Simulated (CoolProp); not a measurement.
A single-stage vapour-compression cycle with the fluid: evaporating at 229.15 K (dew point), condensing at 252.15 K (bubble point), superheat 8 K, subcooling 2 K, compressor efficiency 0.9, no pressure losses. The same conditions are run with several fluids, on thermodynamics alone (safety and materials aside).

Values from CoolProp's reference Helmholtz-energy equation of state of each fluid (vinyl chloride: Thol 2022; R1234yf: Lemmon 2022; fluoroethane (R161): Wu 2012; dimethyl ether: Wu 2011; trans-2-butene: Lemmon 2005; hydrogen sulfide: Lemmon 2006).

| fluid | cooling COP | pressure ratio | discharge temperature (K) | refrigerating effect (kJ/kg) | volumetric capacity (kJ/m³) |
|---|---|---|---|---|---|
| vinyl chloride | 8.20 | 3.09 | 292.6 | 354 | ___ |
| R1234yf | 8.31 | 2.84 | 265.0 | 169 | 511 |
| fluoroethane (R161) | 8.23 | 2.75 | 282.9 | ___ | 743 |
| dimethyl ether | 8.30 | 2.95 | 279.9 | 450 | 433 |
| trans-2-butene | 8.40 | 3.28 | 272.8 | 410 | ___ |
| hydrogen sulfide | ___ | ___ | 301.8 | ___ | 1910 |

Q: Fill in the missing entries.

A: 
- vinyl chloride, volumetric capacity (kJ/m³): 275
- fluoroethane (R161), refrigerating effect (kJ/kg): 399
- trans-2-butene, volumetric capacity (kJ/m³): 145
- hydrogen sulfide, cooling COP: 8.00
- hydrogen sulfide, pressure ratio: 2.43
- hydrogen sulfide, refrigerating effect (kJ/kg): 493
